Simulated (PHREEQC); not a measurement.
PHREEQC input (ion-association model, wateq4f.dat):

```
SOLUTION 1
  temp 25
  units mol/kgw
  pH 7 charge
  F 0.0956
  K 0.094
  Cl 0.00025
END
```

Output (species under 1e-08 mol/kgw left out):

```
Initial solution 1.

-----------------------------Solution composition------------------------------

	Elements           Molality       Moles

	Cl                2.500e-04   2.500e-04
	F                 9.560e-02   9.560e-02
	K                 9.400e-02   9.400e-02

----------------------------Description of solution----------------------------

                                       pH  =   4.895      Charge balance
                                       pe  =   4.000
                        Activity of water  =   0.997
                 Ionic strength (mol/kgw)  =   9.402e-02
                       Mass of water (kg)  =   1.000e+00
                 Total alkalinity (eq/kg)  =  -1.850e-03
                       Temperature (°C)  =  25.00
                  Electrical balance (eq)  =  -2.870e-15
 Percent error, 100*(Cat-|An|)/(Cat+|An|)  =  -0.00
                               Iterations  =   5
                                  Total H  = 1.110143e+02
                                  Total O  = 5.550622e+01

----------------------------Distribution of species----------------------------

                                               Log       Log       Log    mole V
   Species          Molality    Activity  Molality  Activity     Gamma  cm³/mol

   H+              1.539e-05   1.274e-05    -4.813    -4.895    -0.082      0.00
   H2O             5.551e+01   9.968e-01     1.744    -0.001     0.000     18.07
Cl            2.500e-04
   Cl-             2.500e-04   1.922e-04    -3.602    -3.716    -0.114     (0)
F             9.560e-02
   F-              9.328e-02   7.147e-02    -1.030    -1.146    -0.116     (0)
   HF              1.336e-03   1.366e-03    -2.874    -2.865     0.009     (0)
   HF2-            4.887e-04   3.745e-04    -3.311    -3.427    -0.116     (0)
   H2F2            4.756e-06   4.860e-06    -5.323    -5.313     0.009     (0)
K             9.400e-02
   K+              9.400e-02   7.226e-02    -1.027    -1.141    -0.114     (0)

------------------------------Saturation indices-------------------------------

  Phase               SI** log IAP   log K(298 K,   1 atm)

  H2(g)           -17.79    -20.94   -3.15  H2
  H2O(g)           -1.51     -0.00    1.51  H2O
  O2(g)           -47.61    -50.50   -2.89  O2

**For a gas, SI = log10(fugacity). Fugacity = pressure * phi / 1 atm.
  For ideal gases, phi = 1.
```

This is a speciation only: nothing precipitates in the calculation. Rows of some solids may be left out of the saturation table. The pe isn't typed and stays at its default of 4, so the indices of metals, sulfur and redox gases mean little.
